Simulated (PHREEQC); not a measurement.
PHREEQC input (ion-association model, phreeqc.dat):

```
SOLUTION 1
  temp 25
  units mmol/kgw
  pH 7 charge
  Na 4
END
```

Output (species under 1e-08 mol/kgw left out):

```
Initial solution 1.

-----------------------------Solution composition------------------------------

	Elements           Molality       Moles

	Na                4.000e-03   4.000e-03

----------------------------Description of solution----------------------------

                                       pH  =  11.567      Charge balance
                                       pe  =   4.000
    Specific Conductance (µS/cm,  25°C)  = 945
                        Density (g/cm³)  =   0.99722
                               Volume (L)  =   1.00294
                        Activity of water  =   1.000
                 Ionic strength (mol/kgw)  =   4.000e-03
                       Mass of water (kg)  =   1.000e+00
                 Total alkalinity (eq/kg)  =   4.000e-03
                       Temperature (°C)  =  25.00
                  Electrical balance (eq)  =   3.469e-18
 Percent error, 100*(Cat-|An|)/(Cat+|An|)  =   0.00
                               Iterations  =   8
                                  Total H  = 1.110164e+02
                                  Total O  = 5.551022e+01

----------------------------Distribution of species----------------------------

                                               Log       Log       Log    mole V
   Species          Molality    Activity  Molality  Activity     Gamma  cm³/mol

   OH-             4.000e-03   3.732e-03    -2.398    -2.428    -0.030     -4.07
   H2O             5.551e+01   9.999e-01     1.744    -0.000     0.000     18.07
Na            4.000e-03
   Na+             4.000e-03   3.738e-03    -2.398    -2.427    -0.029     -1.43

------------------------------Saturation indices-------------------------------

  Phase               SI** log IAP   log K(298 K,   1 atm)

  H2(g)           -31.18    -34.28   -3.10  H2
  H2O(g)           -1.50     -0.00    1.50  H2O
  O2(g)           -20.92    -23.81   -2.89  O2

**For a gas, SI = log10(fugacity). Fugacity = pressure * phi / 1 atm.
  For ideal gases, phi = 1.
```

No solid was allowed to form. Species that the database lacks are ignored. Rows of some solids may be left out of the saturation table. The pe isn't typed and stays at its default of 4, so the indices of metals, sulfur and redox gases mean little.
